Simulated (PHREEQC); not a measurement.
# Nickel, zinc or cadmium bath: speciation

Consider water at 25 °C with 0.022 mol/kgw ZnSO4, 0.03 mol/kgw NaCl and 0.00015 mol/kgw FeSO4. Closed to the air; pH follows from the charge balance.

All values are PHREEQC results (ion-association model, phreeqc.dat), not measurements.

Q: Give the saturation index SI = log(IAP/K) of Melanterite (FeSO4:7H2O), Halite (NaCl), Zn(OH)2(e) (Zn(OH)2), before anything precipitates. Which could form?

A: Melanterite -4.43; Halite -4.84; Zn(OH)2(e) -2.57. All of them are undersaturated. (pH 5.59.)

A positive SI says that a solid can form, not how fast.
